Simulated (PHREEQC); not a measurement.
Part of a PHREEQC output (ion-association model, phreeqc.dat) (species under 1e-09 mol/kgw left out):

```
Initial solution 1.

-----------------------------Solution composition------------------------------

	Elements           Molality       Moles

	C(4)              5.100e-02   5.100e-02
	Cl                3.500e-04   3.500e-04
	K                 5.135e-02   5.135e-02
	Na                1.540e-03   1.540e-03

----------------------------Description of solution----------------------------

                                       pH  =   8.671      Charge balance
                                       pe  =   4.000
    Specific Conductance (µS/cm,  20°C)  = 4830
                        Density (g/cm³)  =   1.00169
                               Volume (L)  =   1.00347
                        Activity of water  =   0.998
                 Ionic strength (mol/kgw)  =   5.457e-02
                       Mass of water (kg)  =   1.000e+00
                 Total alkalinity (eq/kg)  =   5.254e-02
                       Total CO2 (mol/kg)  =   5.100e-02
                       Temperature (°C)  =  20.00
                  Electrical balance (eq)  =   1.401e-13
 Percent error, 100*(Cat-|An|)/(Cat+|An|)  =   0.00
                               Iterations  =   7
                                  Total H  = 1.110615e+02
                                  Total O  = 5.565902e+01

----------------------------Distribution of species----------------------------

                                               Log       Log       Log    mole V
   Species          Molality    Activity  Molality  Activity     Gamma  cm³/mol

   OH-             3.970e-06   3.204e-06    -5.401    -5.494    -0.093     -4.09
   H+              2.506e-09   2.133e-09    -8.601    -8.671    -0.070      0.00
   H2O             5.551e+01   9.982e-01     1.744    -0.001     0.000     18.05
C(4)          5.100e-02
   HCO3-           4.902e-02   4.044e-02    -1.310    -1.393    -0.084     24.59
   CO3-2           1.724e-03   7.985e-04    -2.763    -3.098    -0.334     -4.97
   CO2             2.056e-04   2.082e-04    -3.687    -3.682     0.005     34.19
   NaHCO3          2.836e-05   2.872e-05    -4.547    -4.542     0.005      1.80
   NaCO3-          1.727e-05   1.412e-05    -4.763    -4.850    -0.087     -1.11
Cl            3.500e-04
   Cl-             3.500e-04   2.835e-04    -3.456    -3.547    -0.092     18.09
K             5.135e-02
   K+              5.135e-02   4.151e-02    -1.289    -1.382    -0.092      9.00
Na            1.540e-03
   Na+             1.494e-03   1.227e-03    -2.826    -2.911    -0.086     -1.48
   NaHCO3          2.836e-05   2.872e-05    -4.547    -4.542     0.005      1.80
   NaCO3-          1.727e-05   1.412e-05    -4.763    -4.850    -0.087     -1.11

------------------------------Saturation indices-------------------------------

  Phase               SI** log IAP   log K(293 K,   1 atm)

  CO2(g)           -2.27     -3.68   -1.41  CO2
  H2(g)           -25.38    -28.47   -3.09  H2
  H2O(g)           -1.63     -0.00    1.63  H2O
  Halite           -8.02     -6.46    1.57  NaCl
  O2(g)           -34.23    -37.08   -2.85  O2
  Sylvite          -5.80     -4.93    0.87  KCl

**For a gas, SI = log10(fugacity). Fugacity = pressure * phi / 1 atm.
  For ideal gases, phi = 1.
```

### Question
What share of the Na does its main species hold, and what mean charge does dissolved Na carry?

### Answer
Na+ holds 97 % of the Na; over all its species the charge per Na is 0.96.

No solid was allowed to form. Rows of some solids may be left out of the saturation table. The pe isn't typed and stays at its default of 4, so the indices of metals, sulfur and redox gases mean little.
